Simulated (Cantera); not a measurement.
# Stirred combustor or abatement burner

A perfectly stirred reactor is fed with C3H8 : O2 : N2 = 0.78 : 4.17 : 45.8 (molar parts), at 7500 Torr; it is adiabatic with a 775 K inlet, and is followed from long to short residence time, starting on the burning branch (τ in s: 0.24, 0.095, 0.038, 0.015, 0.0059, 0.0023, 0.00093, 0.00037, 0.00015, 5.8e-05, 2.3e-05, 9.1e-06, 3.6e-06).

Cantera simulation using GRI-Mech 3.0 (53 species, 325 reactions); the numbers are that mechanism's predictions, not measurements. GRI-Mech 3.0 was tuned for natural gas; its chemistry of propane as a main component is partial and can be far from experiment.

```json
[
 {"τ (s)": "0.24", "T (K)": "1650", "x C3H8": "3.29e-7", "x O2": "0.00531", "x HO2": "5.20e-7", "x H2": "3.87e-5", "x CH2O": "2.54e-7", "x H2O2": "4.13e-8", "x HCN": "2.16e-8"},
 {"τ (s)": "0.095", "T (K)": "1648", "x C3H8": "6.80e-7", "x O2": "0.00539", "x HO2": "9.54e-7", "x H2": "6.76e-5", "x CH2O": "5.02e-7", "x H2O2": "6.37e-8", "x HCN": "4.15e-8"},
 {"τ (s)": "0.038", "T (K)": "1646", "x C3H8": "1.36e-6", "x O2": "0.00553", "x HO2": "1.72e-6", "x H2": "0.000117", "x CH2O": "9.84e-7", "x H2O2": "9.68e-8", "x HCN": "7.76e-8"},
 {"τ (s)": "0.015", "T (K)": "1641", "x C3H8": "2.70e-6", "x O2": "0.00579", "x HO2": "3.07e-6", "x H2": "0.000203", "x CH2O": "1.94e-6", "x H2O2": "1.46e-7", "x HCN": "1.42e-7"},
 {"τ (s)": "0.0059", "T (K)": "1634", "x C3H8": "5.30e-6", "x O2": "0.00626", "x HO2": "5.35e-6", "x H2": "0.000344", "x CH2O": "3.85e-6", "x H2O2": "2.15e-7", "x HCN": "2.56e-7"},
 {"τ (s)": "0.0023", "T (K)": "1620", "x C3H8": "1.06e-5", "x O2": "0.00714", "x HO2": "9.22e-6", "x H2": "0.000570", "x CH2O": "7.78e-6", "x H2O2": "3.10e-7", "x HCN": "4.57e-7"},
 {"τ (s)": "0.00093", "T (K)": "1594", "x C3H8": "2.24e-5", "x O2": "0.00884", "x HO2": "1.61e-5", "x H2": "0.000917", "x CH2O": "1.65e-5", "x H2O2": "4.33e-7", "x HCN": "7.13e-7"},
 {"τ (s)": "0.00037", "T (K)": "775", "x C3H8": "0.0154", "x O2": "0.0822", "x HO2": "8.82e-12", "x H2": "<1e-12", "x CH2O": "<1e-12", "x H2O2": "<1e-12", "x HCN": "<1e-12"},
 {"τ (s)": "0.00015", "T (K)": "775", "x C3H8": "0.0154", "x O2": "0.0822", "x HO2": "3.65e-12", "x H2": "<1e-12", "x CH2O": "<1e-12", "x H2O2": "<1e-12", "x HCN": "<1e-12"},
 {"τ (s)": "5.8e-5", "T (K)": "775", "x C3H8": "0.0154", "x O2": "0.0822", "x HO2": "1.42e-12", "x H2": "<1e-12", "x CH2O": "<1e-12", "x H2O2": "<1e-12", "x HCN": "<1e-12"},
 {"τ (s)": "2.3e-5", "T (K)": "775", "x C3H8": "0.0154", "x O2": "0.0822", "x HO2": "<1e-12", "x H2": "<1e-12", "x CH2O": "<1e-12", "x H2O2": "<1e-12", "x HCN": "<1e-12"},
 {"τ (s)": "9.1e-6", "T (K)": "775", "x C3H8": "0.0154", "x O2": "0.0822", "x HO2": "<1e-12", "x H2": "<1e-12", "x CH2O": "<1e-12", "x H2O2": "<1e-12", "x HCN": "<1e-12"},
 {"τ (s)": "3.6e-6", "T (K)": "775", "x C3H8": "0.0154", "x O2": "0.0822", "x HO2": "<1e-12", "x H2": "<1e-12", "x CH2O": "<1e-12", "x H2O2": "<1e-12", "x HCN": "<1e-12"}
]
```
x: mole fraction; the columns are a selection and need not sum to one.
